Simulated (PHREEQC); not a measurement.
Part of a PHREEQC output (ion-association model, wateq4f.dat) (species under 1e-09 mol/kgw left out):

```
Initial solution 1.

-----------------------------Solution composition------------------------------

	Elements           Molality       Moles

	B                 6.000e-06   6.000e-06
	Cu(2)             3.500e-03   3.500e-03
	F                 2.400e-05   2.400e-05
	N(5)              7.000e-03   7.000e-03

----------------------------Description of solution----------------------------

                                       pH  =   4.627      Charge balance
                                       pe  =   4.000
                        Activity of water  =   1.000
                 Ionic strength (mol/kgw)  =   1.052e-02
                       Mass of water (kg)  =   1.000e+00
                 Total alkalinity (eq/kg)  =  -2.400e-05
                       Temperature (°C)  =  25.00
                  Electrical balance (eq)  =   3.288e-13
 Percent error, 100*(Cat-|An|)/(Cat+|An|)  =   0.00
                               Iterations  =   9
                                  Total H  = 1.110125e+02
                                  Total O  = 5.552724e+01

----------------------------Distribution of species----------------------------

                                               Log       Log       Log    mole V
   Species          Molality    Activity  Molality  Activity     Gamma  cm³/mol

   H+              2.588e-05   2.360e-05    -4.587    -4.627    -0.040      0.00
   H2O             5.551e+01   9.998e-01     1.744    -0.000     0.000     18.07
B             6.000e-06
   H3BO3           6.000e-06   6.014e-06    -5.222    -5.221     0.001     (0)
Cu(2)         3.500e-03
   Cu+2            3.497e-03   2.342e-03    -2.456    -2.630    -0.174     (0)
   CuOH+           1.103e-06   9.922e-07    -5.957    -6.003    -0.046     (0)
   CuF+            9.500e-07   8.549e-07    -6.022    -6.068    -0.046     (0)
   Cu2(OH)2+2      6.570e-07   4.308e-07    -6.182    -6.366    -0.183     (0)
   Cu(OH)2         8.761e-08   8.782e-08    -7.057    -7.056     0.001     (0)
F             2.400e-05
   F-              2.234e-05   2.006e-05    -4.651    -4.698    -0.047     (0)
   CuF+            9.500e-07   8.549e-07    -6.022    -6.068    -0.046     (0)
   HF              7.083e-07   7.100e-07    -6.150    -6.149     0.001     (0)
N(5)          7.000e-03
   NO3-            7.000e-03   6.275e-03    -2.155    -2.202    -0.048     (0)

------------------------------Saturation indices-------------------------------

  Phase               SI** log IAP   log K(298 K,   1 atm)

  Cu(OH)2          -2.02      6.62    8.64  Cu(OH)2
  Cu2(OH)3NO3      -2.82      6.42    9.24  Cu2(OH)3NO3
  CuF2            -11.41    -12.03   -0.62  CuF2
  CuF2:2H2O        -7.48    -12.03   -4.55  CuF2:2H2O
  H2(g)           -17.25    -20.40   -3.15  H2
  H2O(g)           -1.51     -0.00    1.51  H2O
  O2(g)           -48.68    -51.57   -2.89  O2
  Tenorite         -1.00      6.62    7.62  CuO

**For a gas, SI = log10(fugacity). Fugacity = pressure * phi / 1 atm.
  For ideal gases, phi = 1.
```

Task: What share of the F does its main species hold, and what mean charge does dissolved F carry?

Result: F- holds 93 % of the F; over all its species the charge per F is -0.89.

No solid was allowed to form. Complexes and solids missing from the database can't appear. Real BF4- forms and hydrolyses slowly; the run takes it at equilibrium. Rows of some solids may be left out of the saturation table. The pe isn't typed and stays at its default of 4, so the indices of metals, sulfur and redox gases mean little.
